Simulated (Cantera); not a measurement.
Predominance diagram of Fe at 1000 K against the partial pressures of O2 and H2O (log10, bar). Standard-state values (1 bar) from the NASA 1993 polynomials, evaluated with Cantera. Candidates: Fe(α), FeO(s), Fe(OH)2(s), Fe(OH)3(s), Fe2O3(s), Fe3O4(s). Only these pure phases compete in this equilibrium. FeO: taken at fixed stoichiometry.

Which phase is stable at these pairs, and which metal-bearing vapour leads over it? (-20.9, -9.8); (-8.6, -14.7); (-4.9, 0); (-2.5, -9.8); (-9.8, -7.3); (-13.5, -12.2); (-11, -9.8)


```
log p(O2)  log p(H2O)     phase  chief vapour  log p (bar)
---------  ----------  --------  ------------  -----------
-20.9            -9.8    FeO(s)            Fe        -14.2
-8.6            -14.7  Fe2O3(s)           FeO        -20.1
-4.9                0  Fe2O3(s)       Fe(OH)2        -10.6
-2.5             -9.8  Fe2O3(s)       Fe(OH)2        -21.0
-9.8             -7.3  Fe2O3(s)       Fe(OH)2        -16.7
-13.5           -12.2  Fe3O4(s)            Fe        -18.6
-11              -9.8  Fe3O4(s)       Fe(OH)2        -18.9
```
